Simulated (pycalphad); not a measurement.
Source of the numbers: pycalphad with the COST 507 light-alloy database (1999); pressure 1 atm. The data set is of 1999 and partly superseded. Amounts are mole fractions of atoms.

Question: Give the equilibrium state of B-19.91N (wt.%) at 1300 K.

Answer: 
```
T = 1300.00 K, P = 101325 Pa, N = 1 mol of atoms
G = -64006 J/mol, H = -19279 J/mol, S = 34.41 J/(mol K)  (SER reference)
chemical potentials (J/mol): B -24454, N -270119
phase             fraction       x(B)       x(N)
BETA_RHOMBO_B       0.6780     1.0000       none
BN_HP4              0.3220     0.5000     0.5000
```

Question: Give the equilibrium state of B-19.91N (wt.%) at 3100 K.

Answer: liquid, fraction 0.839, with 0.02 N wt.%; gas, fraction 0.161, with 99.78 N wt.%.

Database names, with the compositions (at.%) that they take in these runs: BN_HP4: B 50 N 50. BETA_RHOMBO_B is β-boron. An entry "none" or "no" means that the model of the phase leaves that element out.
